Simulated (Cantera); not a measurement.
Predominance diagram of Mg at 725 K against the partial pressures of O₂ and Br₂ (log10, bar). Standard-state values (1 bar) from the NASA 1993 polynomials, evaluated with Cantera. Candidates: Mg(s), MgBr₂(s), MgO(s). Only these pure phases compete in this equilibrium. Not in the tables: oxide halides.

```
log p(Br₂) \ log p(O₂)
        columns: -29, -27.5, -25.9, -24.4, -22.9, -21.4, -19.8, -18.3, -16.8, -15.3, -13.7, -12.2, -10.7, -9.2, -7.6, -6.1, -4.6, -3.1, -1.5, 0
      1  A A A A A A A A A A A A A B B B B B B B
   -0.5  A A A A A A A A A A A B B B B B B B B B
   -2.1  A A A A A A A A A B B B B B B B B B B B
   -3.6  A A A A A A A B B B B B B B B B B B B B
   -5.2  A A A A A B B B B B B B B B B B B B B B
   -6.7  A A A B B B B B B B B B B B B B B B B B
   -8.2  A B B B B B B B B B B B B B B B B B B B
   -9.8  B B B B B B B B B B B B B B B B B B B B
  -11.3  B B B B B B B B B B B B B B B B B B B B
  -12.8  B B B B B B B B B B B B B B B B B B B B
  -14.4  B B B B B B B B B B B B B B B B B B B B
  -15.9  B B B B B B B B B B B B B B B B B B B B
  -17.5  B B B B B B B B B B B B B B B B B B B B
    -19  B B B B B B B B B B B B B B B B B B B B
```

A: MgBr₂(s); B: MgO(s).
